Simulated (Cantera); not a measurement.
Standard-state values (1 bar) from the NASA 1993 polynomials, evaluated with Cantera. Values are per mole of reaction as written; species without (g) are pure solids or liquids, kept so even where they would boil at 1 bar.

Question: Between 300 and 1125 K, where is each reaction favourable under standard conditions?
- SF6(g) + 4 Mg(g) = 3 MgF2 + MgS

Answer: 
- SF6(g) + 4 Mg(g) = 3 MgF2 + MgS: ΔG° is -2887 kJ at 300 K and -2376 kJ at 1125 K; it stays negative (K > 1). ΔH° is -3039 kJ and ΔS° -589 J/K at 1125 K.
